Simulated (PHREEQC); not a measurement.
Part of a PHREEQC output (ion-association model, phreeqc.dat) (species under 1e-09 mol/kgw left out):

```
Initial solution 1.

-----------------------------Solution composition------------------------------

	Elements           Molality       Moles

	F                 2.524e-01   2.524e-01
	N(-3)             1.200e-03   1.200e-03

----------------------------Description of solution----------------------------

                                       pH  =   1.786      Charge balance
                                       pe  =   4.000
    Specific Conductance (µS/cm,  25°C)  = 6458
                        Density (g/cm³)  =   0.99910
                               Volume (L)  =   1.00597
                        Activity of water  =   0.996
                 Ionic strength (mol/kgw)  =   1.960e-02
                       Mass of water (kg)  =   1.000e+00
                 Total alkalinity (eq/kg)  =  -2.512e-01
                       Temperature (°C)  =  25.00
                  Electrical balance (eq)  =  -1.910e-13
 Percent error, 100*(Cat-|An|)/(Cat+|An|)  =  -0.00
                               Iterations  =   9
                                  Total H  = 1.112684e+02
                                  Total O  = 5.550622e+01

----------------------------Distribution of species----------------------------

                                               Log       Log       Log    mole V
   Species          Molality    Activity  Molality  Activity     Gamma  cm³/mol

   H+              1.840e-02   1.638e-02    -1.735    -1.786    -0.050      0.00
   H2O             5.551e+01   9.955e-01     1.744    -0.002     0.000     18.07
F             2.524e-01
   HF              2.238e-01   2.248e-01    -0.650    -0.648     0.002     12.50
   F-              1.054e-02   9.151e-03    -1.977    -2.039    -0.061     -1.21
   HF2-            9.053e-03   7.892e-03    -2.043    -2.103    -0.060     22.16
N(-3)         1.200e-03
   NH4+            1.200e-03   1.035e-03    -2.921    -2.985    -0.064     18.05

------------------------------Saturation indices-------------------------------

  Phase               SI** log IAP   log K(298 K,   1 atm)

  H2(g)           -11.62    -14.72   -3.10  H2
  H2O(g)           -1.50     -0.00    1.50  H2O
  NH3(g)          -12.24    -10.44    1.80  NH3
  O2(g)           -60.05    -62.94   -2.89  O2

**For a gas, SI = log10(fugacity). Fugacity = pressure * phi / 1 atm.
  For ideal gases, phi = 1.
```

Question: What share of the F does its main species hold, and what mean charge does dissolved F carry?

Answer: HF holds 89 % of the F; over all its species the charge per F is -0.08.

No solid was allowed to form. Rows of some solids may be left out of the saturation table. The pe isn't typed and stays at its default of 4, so the indices of metals, sulfur and redox gases mean little. The printed conductance leaves out ions that have no diffusion coefficient in the database.
